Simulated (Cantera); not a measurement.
What does this Cantera script print?

```python
import numpy as np
import cantera as ct

gas_names = """
    F FO FO2 F2 F2O FS2F,fluorodisu O O2 O3 S SF SF2 SF3 SF4 SF5 SF6 SO SOF2 SO2 SO2F2 SO3 S2
    S2F2,thiothiony S2O S8
""".split()
cond_names = """
    S(cr1) S(cr2) S(L)
""".split()


# ... load() reads the species with a 1 bar reference pressure and builds the phases ...
atoms = {
    'SF6': {'S': 1, 'F': 6},
    'O2': {'O': 2},
}
top_T = {}  # K; cautious upper limits of use, not melting points


# ... equilibrate(T, P, feed) seeds the gas with the atoms and calls Mixture.equilibrate('TP', solver="vcs", rtol=1e-11, max_steps=5000) ...
results = []
feed = {'SF6': 1, 'O2': 0.041}  # mol
P = 1000  # Pa
for T in [925, 975, 1025, 1075, 1125, 1175, 1225]:
    mix = equilibrate(T, P, feed)
    results.append((T, P, feed, dict(zip(mix.species_names, mix.species_moles))))

top = {s: max(r[3][s] / sum(r[3][g] for g in gas_names) for r in results) for s in gas_names}
cols = sorted((s for s in top if top[s] > 1e-05), key=lambda s: -top[s])[:5]
seen = [c for c in cond_names if any(r[3].get(c, 0) > 1e-12 for r in results)]
print("log10 of partial pressures in bar; condensed amounts in mol")
print(f"{'T/K':>10s}" + "".join(f"{s[:9]:>10s}" for s in cols + seen))
for T, P, feed, n in results:
    ng = sum(n[g] for g in gas_names)
    print(f"{T:10.4g}" + "".join(f"{np.log10(max(n[s] / ng * P / 1e5, 1e-99)):10.3f}" for s in cols)
          + "".join(f"{n.get(c, 0):10.4g}" for c in seen))
```

Output:

```
log10 of partial pressures in bar; condensed amounts in mol
       T/K       SF6         F        O2     SO2F2       SF4
       925    -2.018    -5.279    -3.406    -5.879    -8.926
       975    -2.018    -4.824    -3.409    -5.424    -8.039
      1025    -2.019    -4.415    -3.417    -5.016    -7.238
      1075    -2.021    -4.045    -3.433    -4.648    -6.510
      1125    -2.026    -3.713    -3.468    -4.320    -5.840
      1175    -2.035    -3.416    -3.539    -4.032    -5.218
      1225    -2.050    -3.158    -3.676    -3.792    -4.626
```

These are equilibrium values from Cantera (NASA tables, ideal gas, pure condensed phases), not measurements of a reactor. The tables' values for SOF2, SF5 are old estimates; treat these amounts as uncertain.
